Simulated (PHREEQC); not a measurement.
PHREEQC input (ion-association model, wateq4f.dat):

```
SOLUTION 1
  temp 75
  units mol/kgw
  pH 7 charge
  I 0.42
  Cd 0.21
END
```

Output (species under 1e-08 mol/kgw left out):

```
Initial solution 1.

-----------------------------Solution composition------------------------------

	Elements           Molality       Moles

	Cd                2.100e-01   2.100e-01
	I                 4.200e-01   4.200e-01

----------------------------Description of solution----------------------------

                                       pH  =   5.376      Charge balance
                                       pe  =   4.000
                        Activity of water  =   0.995
                 Ionic strength (mol/kgw)  =   1.176e-01
                       Mass of water (kg)  =   1.000e+00
                 Total alkalinity (eq/kg)  =  -1.051e-15
                       Temperature (°C)  =  75.00
                  Electrical balance (eq)  =   1.634e-11
 Percent error, 100*(Cat-|An|)/(Cat+|An|)  =   0.00
                               Iterations  =   8
                                  Total H  = 1.110124e+02
                                  Total O  = 5.550622e+01

----------------------------Distribution of species----------------------------

                                               Log       Log       Log    mole V
   Species          Molality    Activity  Molality  Activity     Gamma  cm³/mol

   H+              5.232e-06   4.205e-06    -5.281    -5.376    -0.095      0.00
   OH-             6.340e-08   4.616e-08    -7.198    -7.336    -0.138     (0)
   H2O             5.551e+01   9.948e-01     1.744    -0.002     0.000     18.48
Cd            2.100e-01
   CdI2            1.357e-01   1.394e-01    -0.867    -0.856     0.012     (0)
   CdI+            5.263e-02   3.954e-02    -1.279    -1.403    -0.124     (0)
   Cd+2            2.166e-02   6.897e-03    -1.664    -2.161    -0.497     (0)
   CdOH+           4.324e-06   3.248e-06    -5.364    -5.488    -0.124     (0)
   Cd2OH+3         8.450e-07   6.436e-08    -6.073    -7.191    -1.118     (0)
I             4.200e-01
   CdI2            1.357e-01   1.394e-01    -0.867    -0.856     0.012     (0)
   I-              9.596e-02   7.209e-02    -1.018    -1.142    -0.124     (0)
   CdI+            5.263e-02   3.954e-02    -1.279    -1.403    -0.124     (0)

------------------------------Saturation indices-------------------------------

  Phase               SI** log IAP   log K(348 K,   1 atm)

  Cd(gamma)       -21.84    -10.16   11.68  Cd
  Cd(OH)2          -5.06      8.59   13.65  Cd(OH)2
  Cd(OH)2(a)       -2.96      8.59   11.54  Cd(OH)2
  CdI2             -1.27     -4.45   -3.18  CdI2
  CdMetal         -21.76    -10.16   11.60  Cd
  H2(g)           -18.75    -22.09   -3.34  H2
  H2O(g)           -0.40     -0.00    0.40  H2O
  Monteponite      -2.57      8.59   11.16  CdO
  O2(g)           -31.29    -34.39   -3.10  O2

**For a gas, SI = log10(fugacity). Fugacity = pressure * phi / 1 atm.
  For ideal gases, phi = 1.
```

Precipitation was switched off in this run. Away from 25 °C the constants follow the database's enthalpies or fits; those with neither stay at their 25 °C values. Rows of some solids may be left out of the saturation table. The pe isn't typed and stays at its default of 4, so the indices of metals, sulfur and redox gases mean little. Solids whose constants lack an enthalpy keep their 25 °C log K in the table.
